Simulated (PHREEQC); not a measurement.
PHREEQC input (ion-association model, wateq4f.dat):

```
SOLUTION 1
  temp 25
  units mmol/kgw
  pH 7 charge
  S(6) 3.641
  Cl 0.32
  Li 0.32
  Fe(3) 0.094
  N(-3) 0.4
END
```

Output:

```
Initial solution 1.

-----------------------------Solution composition------------------------------

	Elements           Molality       Moles

	Cl                3.200e-04   3.200e-04
	Fe(3)             9.400e-05   9.400e-05
	Li                3.200e-04   3.200e-04
	N(-3)             4.000e-04   4.000e-04
	S(6)              3.641e-03   3.641e-03

----------------------------Description of solution----------------------------

                                       pH  =   2.287      Charge balance
                                       pe  =   4.000
                        Activity of water  =   1.000
                 Ionic strength (mol/kgw)  =   9.070e-03
                       Mass of water (kg)  =   1.000e+00
                 Total alkalinity (eq/kg)  =  -6.788e-03
                       Temperature (°C)  =  25.00
                  Electrical balance (eq)  =   3.218e-16
 Percent error, 100*(Cat-|An|)/(Cat+|An|)  =   0.00
                               Iterations  =  13
                                  Total H  = 1.110206e+02
                                  Total O  = 5.552079e+01

----------------------------Distribution of species----------------------------

                                               Log       Log       Log    mole V
   Species          Molality    Activity  Molality  Activity     Gamma  cm³/mol

   H+              5.637e-03   5.165e-03    -2.249    -2.287    -0.038      0.00
   OH-             2.143e-12   1.938e-12   -11.669   -11.713    -0.044     (0)
   H2O             5.551e+01   9.998e-01     1.744    -0.000     0.000     18.07
Cl            3.200e-04
   Cl-             3.200e-04   2.894e-04    -3.495    -3.539    -0.044     (0)
   FeCl+2          4.568e-08   3.103e-08    -7.340    -7.508    -0.168     (0)
   FeCl2+          4.427e-11   4.010e-11   -10.354   -10.397    -0.043     (0)
   FeCl3           1.158e-15   1.160e-15   -14.936   -14.935     0.001     (0)
Fe(3)         9.400e-05
   FeSO4+          7.504e-05   6.812e-05    -4.125    -4.167    -0.042     (0)
   Fe+3            7.788e-06   3.551e-06    -5.109    -5.450    -0.341     (0)
   FeOH+2          6.533e-06   4.437e-06    -5.185    -5.353    -0.168     (0)
   Fe(SO4)2-       2.879e-06   2.608e-06    -5.541    -5.584    -0.043     (0)
   FeHSO4+2        1.400e-06   9.422e-07    -5.854    -6.026    -0.172     (0)
   Fe(OH)2+        3.130e-07   2.844e-07    -6.505    -6.546    -0.042     (0)
   FeCl+2          4.568e-08   3.103e-08    -7.340    -7.508    -0.168     (0)
   Fe2(OH)2+4      2.580e-09   5.300e-10    -8.588    -9.276    -0.687     (0)
   FeCl2+          4.427e-11   4.010e-11   -10.354   -10.397    -0.043     (0)
   Fe(OH)3         7.077e-12   7.092e-12   -11.150   -11.149     0.001     (0)
   Fe3(OH)4+5      3.734e-13   3.149e-14   -12.428   -13.502    -1.074     (0)
   FeCl3           1.158e-15   1.160e-15   -14.936   -14.935     0.001     (0)
   Fe(OH)4-        1.378e-18   1.252e-18   -17.861   -17.902    -0.042     (0)
H(0)          3.770e-16
   H2              1.885e-16   1.889e-16   -15.725   -15.724     0.001     (0)
Li            3.200e-04
   Li+             3.176e-04   2.890e-04    -3.498    -3.539    -0.041     (0)
   LiSO4-          2.432e-06   2.208e-06    -5.614    -5.656    -0.042     (0)
N(-3)         4.000e-04
   NH4+            3.912e-04   3.544e-04    -3.408    -3.451    -0.043     (0)
   NH4SO4-         8.799e-06   7.987e-06    -5.056    -5.098    -0.042     (0)
   NH3             3.909e-11   3.909e-11   -10.408   -10.408     0.000     (0)
O(0)          0.000e+00
   O2              0.000e+00   0.000e+00   -60.934   -60.933     0.001     (0)
S(6)          3.641e-03
   SO4-2           2.578e-03   1.750e-03    -2.589    -2.757    -0.168     (0)
   HSO4-           9.692e-04   8.787e-04    -3.014    -3.056    -0.043     (0)
   FeSO4+          7.504e-05   6.812e-05    -4.125    -4.167    -0.042     (0)
   NH4SO4-         8.799e-06   7.987e-06    -5.056    -5.098    -0.042     (0)
   Fe(SO4)2-       2.879e-06   2.608e-06    -5.541    -5.584    -0.043     (0)
   LiSO4-          2.432e-06   2.208e-06    -5.614    -5.656    -0.042     (0)
   FeHSO4+2        1.400e-06   9.422e-07    -5.854    -6.026    -0.172     (0)

------------------------------Saturation indices-------------------------------

  Phase               SI** log IAP   log K(298 K,   1 atm)

  Fe(OH)2.7Cl.3     2.70     -0.34   -3.04  Fe(OH)2.7Cl0.3
  Fe(OH)3(a)       -3.48      1.41    4.89  Fe(OH)3
  Goethite          2.41      1.41   -1.00  FeOOH
  H2(g)           -12.57    -15.72   -3.15  H2
  H2O(g)           -1.51     -0.00    1.51  H2O
  Hematite          6.83      2.82   -4.01  Fe2O3
  JarositeH        -5.04    -10.43   -5.39  (H3O)Fe3(SO4)2(OH)6
  Maghemite        -3.56      2.82    6.39  Fe2O3
  NH3(g)          -12.18    -10.41    1.77  NH3
  O2(g)           -58.04    -60.93   -2.89  O2

**For a gas, SI = log10(fugacity). Fugacity = pressure * phi / 1 atm.
  For ideal gases, phi = 1.
```

Precipitation was switched off in this run. The solution is supersaturated, for example in Hematite (slow to form), Goethite (slow to form), so a real one may precipitate; this is no full list. Rows of some solids may be left out of the saturation table. The pe isn't typed and stays at its default of 4, so the indices of metals, sulfur and redox gases mean little.
